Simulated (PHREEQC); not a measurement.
PHREEQC input (ion-association model, wateq4f.dat):

```
SOLUTION 1
  temp 85
  units mol/kgw
  pH 7 charge
  S(6) 0.0041
  Cu(2) 0.0041
  B 0.0036
  F 0.0144
END
```

Output (species under 1e-12 mol/kgw left out):

```
Initial solution 1.

-----------------------------Solution composition------------------------------

	Elements           Molality       Moles

	B                 3.600e-03   3.600e-03
	Cu(2)             4.100e-03   4.100e-03
	F                 1.440e-02   1.440e-02
	S(6)              4.100e-03   4.100e-03

----------------------------Description of solution----------------------------

                                       pH  =   2.816      Charge balance
                                       pe  =   4.000
                        Activity of water  =   1.000
                 Ionic strength (mol/kgw)  =   1.387e-02
                       Mass of water (kg)  =   1.000e+00
                 Total alkalinity (eq/kg)  =  -1.440e-02
                       Temperature (°C)  =  85.00
                  Electrical balance (eq)  =   2.175e-13
 Percent error, 100*(Cat-|An|)/(Cat+|An|)  =   0.00
                               Iterations  =  10
                                  Total H  = 1.110300e+02
                                  Total O  = 5.552958e+01

----------------------------Distribution of species----------------------------

                                               Log       Log       Log    mole V
   Species          Molality    Activity  Molality  Activity     Gamma  cm³/mol

   H+              1.716e-03   1.529e-03    -2.766    -2.816    -0.050      0.00
   OH-             2.270e-10   1.979e-10    -9.644    -9.704    -0.060     (0)
   H2O             5.551e+01   9.996e-01     1.744    -0.000     0.000     18.60
B             3.600e-03
   H3BO3           2.086e-03   2.093e-03    -2.681    -2.679     0.001     (0)
   BF4-            1.072e-03   9.295e-04    -2.970    -3.032    -0.062     (0)
   BF2(OH)2-       2.607e-04   2.261e-04    -3.584    -3.646    -0.062     (0)
   BF3OH-          1.794e-04   1.556e-04    -3.746    -3.808    -0.062     (0)
   BF(OH)3-        1.659e-06   1.439e-06    -5.780    -5.842    -0.062     (0)
   H2BO3-          2.260e-09   1.960e-09    -8.646    -8.708    -0.062     (0)
Cu(2)         4.100e-03
   Cu+2            3.273e-03   1.974e-03    -2.485    -2.705    -0.220     (0)
   CuSO4           7.602e-04   7.627e-04    -3.119    -3.118     0.001     (0)
   CuF+            6.651e-05   5.813e-05    -4.177    -4.236    -0.058     (0)
   Cu2(OH)2+2      1.779e-08   1.038e-08    -7.750    -7.984    -0.234     (0)
   CuOH+           1.477e-08   1.290e-08    -7.831    -7.889    -0.059     (0)
   Cu(OH)2         1.757e-11   1.763e-11   -10.755   -10.754     0.001     (0)
F             1.440e-02
   HF              7.705e-03   7.730e-03    -2.113    -2.112     0.001     (0)
   F-              1.174e-03   1.024e-03    -2.930    -2.990    -0.060     (0)
   BF4-            1.072e-03   9.295e-04    -2.970    -3.032    -0.062     (0)
   BF2(OH)2-       2.607e-04   2.261e-04    -3.584    -3.646    -0.062     (0)
   BF3OH-          1.794e-04   1.556e-04    -3.746    -3.808    -0.062     (0)
   CuF+            6.651e-05   5.813e-05    -4.177    -4.236    -0.058     (0)
   HF2-            3.829e-05   3.337e-05    -4.417    -4.477    -0.060     (0)
   H2F2            1.431e-05   1.436e-05    -4.844    -4.843     0.001     (0)
   BF(OH)3-        1.659e-06   1.439e-06    -5.780    -5.842    -0.062     (0)
S(6)          4.100e-03
   SO4-2           2.263e-03   1.340e-03    -2.645    -2.873    -0.227     (0)
   HSO4-           1.077e-03   9.429e-04    -2.968    -3.026    -0.058     (0)
   CuSO4           7.602e-04   7.627e-04    -3.119    -3.118     0.001     (0)

------------------------------Saturation indices-------------------------------

  Phase               SI** log IAP   log K(358 K,   1 atm)

  Antlerite        -8.02      0.27    8.29  Cu3(OH)4SO4
  Brochantite     -12.14      3.20   15.34  Cu4(OH)6SO4
  Chalcanthite     -3.12     -5.58   -2.46  CuSO4:5H2O
  Cu(OH)2          -3.84      2.93    6.77  Cu(OH)2
  CuF2             -6.43     -8.68   -2.26  CuF2
  CuF2:2H2O        -3.69     -8.68   -5.00  CuF2:2H2O
  CuOCuSO4         -9.81     -2.65    7.16  CuO:CuSO4
  CuSO4            -6.36     -5.58    0.78  CuSO4
  H2(g)           -13.63    -17.00   -3.37  H2
  H2O(g)           -0.22     -0.00    0.22  H2O
  Langite          -8.73      3.20   11.93  Cu4(OH)6SO4:H2O
  O2(g)           -39.16    -42.27   -3.11  O2
  Tenorite         -2.82      2.93    5.75  CuO

**For a gas, SI = log10(fugacity). Fugacity = pressure * phi / 1 atm.
  For ideal gases, phi = 1.
```

No solid was allowed to form. Away from 25 °C the constants follow the database's enthalpies or fits; those with neither stay at their 25 °C values. Real BF4- forms and hydrolyses slowly; the run takes it at equilibrium. Rows of some solids may be left out of the saturation table. The pe isn't typed and stays at its default of 4, so the indices of metals, sulfur and redox gases mean little. Solids whose constants lack an enthalpy keep their 25 °C log K in the table.
